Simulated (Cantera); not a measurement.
A closed system holds: 1 mol Si, a varied amount of HBr, 1.8 mol H2, equilibrated at 1275 K and 0.133 bar.

Points: n(HBr) (mol) = 2.7, 3.4, 4.4, 5.6, 7.1, 9.1, 12.

Cantera's Mixture.equilibrate('TP', solver="vcs", rtol=1e-11, max_steps=5000) on the NASA tables stopped like this:

```
ERROR: FAILURE its = 5001!

*******************************************************************************
CanteraError thrown by MultiPhase::equilibrate:
VCS solver failed. Return code: -1
*******************************************************************************
```

Problem. What got this run through?

Solution. Several could match; the one computed here: The failure is numerical, not chemical. The same input converged with solver="gibbs", rtol=1e-10, max_steps=50000, and the result passed a check of the equilibrium conditions:
```
log10 of partial pressures in bar; condensed amounts in mol
    n(HBr)        H2       HBr     SiBr4     SiBr2     SiBr3    SiHBr3    Si(cr)
       2.7    -1.041    -1.687    -1.979    -2.066    -2.857    -2.942    0.3306
       3.4    -1.055    -1.679    -1.916    -2.035    -2.810    -2.902    0.1462
       4.4    -1.080    -1.585    -1.833    -2.165    -2.834    -2.939         0
       5.6    -1.135    -1.401    -1.800    -2.556    -3.013    -3.145         0
       7.1    -1.210    -1.260    -1.837    -2.948    -3.227    -3.397         0
       9.1    -1.300    -1.156    -1.909    -3.318    -3.448    -3.663         0
        12    -1.408    -1.077    -2.006    -3.681    -3.679    -3.947         0
```

The gas is ideal and each condensed phase is pure. The tables' values for SiBr3 are old estimates; treat these amounts as uncertain.
